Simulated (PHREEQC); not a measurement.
A made-up water analysis in mmol/kgw, 90 °C, pH 3.96, pe 8.1: Na 6.14; K 0.191; Ca 6.84; Mg 0.149; Cl 6.54; S(6) 7.29; Ba 0.00475; Cu(2) 0.0147; Pb 0.33; Si 0.627; B 0.0298.

Valence states are taken as typed.

The numbers come from PHREEQC with the ion-association model, wateq4f.dat.

Question: Give the saturation index SI = log(IAP/K) of SiO2(a) (SiO2), Chalcedony (SiO2), Anglesite (PbSO4), Larnakite (PbO:PbSO4), Epsomite (MgSO4:7H2O), before anything precipitates. Which could form?

Answer: SiO2(a) -0.93; Chalcedony -0.27; Anglesite +0.77; Larnakite -1.82; Epsomite -5.29. Supersaturated: Anglesite. (pH 3.96.)

At this temperature some constants are extrapolated from 25 °C, and those without enthalpy data are left unchanged.
